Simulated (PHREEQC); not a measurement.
PHREEQC input (ion-association model, wateq4f.dat):

```
SOLUTION 1
  temp 25
  units mol/kgw
  pH 7 charge
  S(6) 0.05893
  Li 0.00166
  Mn(2) 0.057
END
```

Output:

```
Initial solution 1.

-----------------------------Solution composition------------------------------

	Elements           Molality       Moles

	Li                1.660e-03   1.660e-03
	Mn(2)             5.700e-02   5.700e-02
	S(6)              5.893e-02   5.893e-02

----------------------------Description of solution----------------------------

                                       pH  =   3.088      Charge balance
                                       pe  =   4.000
                        Activity of water  =   0.998
                 Ionic strength (mol/kgw)  =   1.359e-01
                       Mass of water (kg)  =   1.000e+00
                 Total alkalinity (eq/kg)  =  -2.200e-03
                       Temperature (°C)  =  25.00
                  Electrical balance (eq)  =   1.180e-15
 Percent error, 100*(Cat-|An|)/(Cat+|An|)  =   0.00
                               Iterations  =  10
                                  Total H  = 1.110146e+02
                                  Total O  = 5.574194e+01

----------------------------Distribution of species----------------------------

                                               Log       Log       Log    mole V
   Species          Molality    Activity  Molality  Activity     Gamma  cm³/mol

   H+              1.005e-03   8.172e-04    -2.998    -3.088    -0.090      0.00
   OH-             1.658e-11   1.223e-11   -10.781   -10.913    -0.132     (0)
   H2O             5.551e+01   9.984e-01     1.744    -0.001     0.000     18.07
H(0)          9.165e-18
   H2              4.583e-18   4.728e-18   -17.339   -17.325     0.014     (0)
Li            1.660e-03
   Li+             1.580e-03   1.230e-03    -2.801    -2.910    -0.109     (0)
   LiSO4-          7.986e-05   6.098e-05    -4.098    -4.215    -0.117     (0)
Mn(2)         5.700e-02
   Mn+2            3.318e-02   1.217e-02    -1.479    -1.915    -0.436     (0)
   MnSO4           2.382e-02   2.458e-02    -1.623    -1.609     0.014     (0)
   MnOH+           5.004e-10   3.821e-10    -9.301    -9.418    -0.117     (0)
   Mn(OH)3-        4.604e-28   3.516e-28   -27.337   -27.454    -0.117     (0)
O(0)          0.000e+00
   O2              0.000e+00   0.000e+00   -57.744   -57.731     0.014     (0)
S(6)          5.893e-02
   SO4-2           3.383e-02   1.136e-02    -1.471    -1.945    -0.474     (0)
   MnSO4           2.382e-02   2.458e-02    -1.623    -1.609     0.014     (0)
   HSO4-           1.195e-03   9.027e-04    -2.923    -3.044    -0.122     (0)
   LiSO4-          7.986e-05   6.098e-05    -4.098    -4.215    -0.117     (0)

------------------------------Saturation indices-------------------------------

  Phase               SI** log IAP   log K(298 K,   1 atm)

  Birnessite      -25.17     18.43   43.60  MnO2
  H2(g)           -14.18    -17.33   -3.15  H2
  H2O(g)           -1.51     -0.00    1.51  H2O
  Hausmannite     -34.08     26.95   61.03  Mn3O4
  Manganite       -13.99     11.35   25.34  MnOOH
  MnSO4            -6.53     -3.86    2.67  MnSO4
  Nsutite         -24.13     18.43   42.56  MnO2
  O2(g)           -54.84    -57.73   -2.89  O2
  Pyrochroite     -10.94      4.26   15.20  Mn(OH)2
  Pyrolusite      -22.95     18.43   41.38  MnO2

**For a gas, SI = log10(fugacity). Fugacity = pressure * phi / 1 atm.
  For ideal gases, phi = 1.
```

This is a speciation only: nothing precipitates in the calculation. Complexes and solids missing from the database can't appear. Rows of some solids may be left out of the saturation table. The pe isn't typed and stays at its default of 4, so the indices of metals, sulfur and redox gases mean little.
